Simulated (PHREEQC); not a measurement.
Part of a PHREEQC output (ion-association model, wateq4f.dat) (species under 1e-09 mol/kgw left out):

```
Initial solution 1.

-----------------------------Solution composition------------------------------

	Elements           Molality       Moles

	As(5)             1.600e-04   1.600e-04
	F                 1.264e-02   1.264e-02
	N(-3)             4.700e-03   4.700e-03
	S(6)              6.900e-06   6.900e-06
	Si                5.400e-04   5.400e-04

----------------------------Description of solution----------------------------

                                       pH  =   3.085      Charge balance
                                       pe  =   4.000
                        Activity of water  =   1.000
                 Ionic strength (mol/kgw)  =   6.133e-03
                       Mass of water (kg)  =   1.000e+00
                 Total alkalinity (eq/kg)  =  -8.114e-03
                       Temperature (°C)  =  25.00
                  Electrical balance (eq)  =  -2.878e-12
 Percent error, 100*(Cat-|An|)/(Cat+|An|)  =  -0.00
                               Iterations  =  15
                                  Total H  = 1.110375e+02
                                  Total O  = 5.550688e+01

----------------------------Distribution of species----------------------------

                                               Log       Log       Log    mole V
   Species          Molality    Activity  Molality  Activity     Gamma  cm³/mol

   H+              8.870e-04   8.232e-04    -3.052    -3.085    -0.032      0.00
   H2O             5.551e+01   9.997e-01     1.744    -0.000     0.000     18.07
As(5)         1.600e-04
   H2AsO4-         1.390e-04   1.279e-04    -3.857    -3.893    -0.036     (0)
   H3AsO4          2.098e-05   2.101e-05    -4.678    -4.678     0.001     (0)
   HAsO4-2         1.499e-08   1.075e-08    -7.824    -7.969    -0.144     (0)
F             1.264e-02
   HF              4.844e-03   4.851e-03    -2.315    -2.314     0.001     (0)
   F-              4.275e-03   3.929e-03    -2.369    -2.406    -0.037     (0)
   SiF6-2          5.398e-04   3.897e-04    -3.268    -3.409    -0.142     (0)
   HF2-            7.957e-05   7.314e-05    -4.099    -4.136    -0.037     (0)
   H2F2            6.123e-05   6.132e-05    -4.213    -4.212     0.001     (0)
N(-3)         4.700e-03
   NH4+            4.700e-03   4.325e-03    -2.328    -2.364    -0.036     (0)
   NH4SO4-         2.720e-07   2.507e-07    -6.565    -6.601    -0.035     (0)
   NH3             2.994e-09   2.994e-09    -8.524    -8.524     0.000     (0)
S(6)          6.900e-06
   SO4-2           6.237e-06   4.500e-06    -5.205    -5.347    -0.142     (0)
   HSO4-           3.910e-07   3.601e-07    -6.408    -6.444    -0.036     (0)
   NH4SO4-         2.720e-07   2.507e-07    -6.565    -6.601    -0.035     (0)
Si            5.400e-04
   SiF6-2          5.398e-04   3.897e-04    -3.268    -3.409    -0.142     (0)
   H4SiO4          1.520e-07   1.522e-07    -6.818    -6.818     0.001     (0)

------------------------------Saturation indices-------------------------------

  Phase               SI** log IAP   log K(298 K,   1 atm)

  As2O5(cr)       -17.58     -9.35    8.23  As2O5
  Chalcedony       -3.27     -6.82   -3.55  SiO2
  Cristobalite     -3.23     -6.82   -3.59  SiO2
  H2(g)           -14.17    -17.32   -3.15  H2
  H2O(g)           -1.51     -0.00    1.51  H2O
  NH3(g)          -10.29     -8.52    1.77  NH3
  O2(g)           -54.85    -57.74   -2.89  O2
  Quartz           -2.84     -6.82   -3.98  SiO2
  Silicagel        -3.80     -6.82   -3.02  SiO2
  SiO2(a)          -4.11     -6.82   -2.71  SiO2

**For a gas, SI = log10(fugacity). Fugacity = pressure * phi / 1 atm.
  For ideal gases, phi = 1.
```

Question: What share of the S does its main species hold, and what mean charge does dissolved S carry?

Answer: SO4-2 holds 90 % of the S; over all its species the charge per S is -1.90.

Precipitation was switched off in this run. SiF6-2 is the database's only silicon fluoride. Rows of some solids may be left out of the saturation table. The pe isn't typed and stays at its default of 4, so the indices of metals, sulfur and redox gases mean little.
